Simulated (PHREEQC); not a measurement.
Make-up at 25 °C: 16 mmol/kgw NH4HS, 6.8 mmol/kgw NaHCO3 and 22 mmol/kgw NaAsO2. Closed to the air; pH follows from the charge balance.

Model: ion-association model, wateq4f.dat, run in PHREEQC.

| quantity | before | after |
|---|---|---|
| pH | 10.04 | 10.57 |
| ionic strength (mol/kgw) | 0.0333 | 0.0228 |
| H2AsO3- (mol/kgw) | 0.0128 | 0.0140 |
| H3AsO3 (mol/kgw) | 0.00136 | 0.000451 |
| SI of Arsenolite (As2O3) | -4.34 | -5.31 |

Task: What was changed between the two runs?
A) temperature from 25 to 80 °C
B) diluted 10-fold with water
C) NH4HS left out
D) NaHCO3 left out
E) diluted 2-fold with water

Result: D, NaHCO3 left out

Precipitation was switched off in this run.
